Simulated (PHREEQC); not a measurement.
PHREEQC input (Pitzer model, pitzer.dat):

```
SOLUTION 1
  temp 20
  units mol/kgw
  pH 7 charge
  Cl 0.0043
END
```

Output:

```
Initial solution 1.

-----------------------------Solution composition------------------------------

	Elements           Molality       Moles

	Cl                4.300e-03   4.300e-03

----------------------------Description of solution----------------------------

                                       pH  =   2.396      Charge balance
                                       pe  =   4.000
    Specific Conductance (µS/cm,  20°C)  = 1550
                        Density (g/cm³)  =   0.99828
                               Volume (L)  =   1.00188
                        Activity of water  =   1.000
                 Ionic strength (mol/kgw)  =   4.300e-03
                       Mass of water (kg)  =   1.000e+00
                 Total alkalinity (eq/kg)  =  -4.300e-03
                       Temperature (°C)  =  20.00
                  Electrical balance (eq)  =  -4.683e-13
 Percent error, 100*(Cat-|An|)/(Cat+|An|)  =  -0.00
                               Iterations  =  11
                         Gamma iterations  =   2
                      Osmotic coefficient  =   0.97828
                         Density of water  =   0.99820
                                  Total H  = 1.110167e+02
                                  Total O  = 5.550622e+01

----------------------------Distribution of species----------------------------

                                                    MacInnes  MacInnes
                                MacInnes       Log       Log       Log    mole V
   Species          Molality    Activity  Molality  Activity     Gamma  cm³/mol

   H+              4.300e-03   4.021e-03    -2.367    -2.396    -0.029      0.00
   OH-             1.834e-12   1.702e-12   -11.737   -11.769    -0.033     -4.29
   H2O             5.551e+01   9.998e-01     1.744    -0.000     0.000     18.05
Cl            4.300e-03
   Cl-             4.300e-03   4.007e-03    -2.367    -2.397    -0.031     17.94

------------------------------Saturation indices-------------------------------

  Phase               SI** log IAP   log K(293 K,   1 atm)

  H2O(g)           -1.63     -0.00    1.63  H2O

**For a gas, SI = log10(fugacity). Fugacity = pressure * phi / 1 atm.
  For ideal gases, phi = 1.
```

Precipitation was switched off in this run. Rows of some solids may be left out of the saturation table. The pe isn't typed and stays at its default of 4, so the indices of metals, sulfur and redox gases mean little.
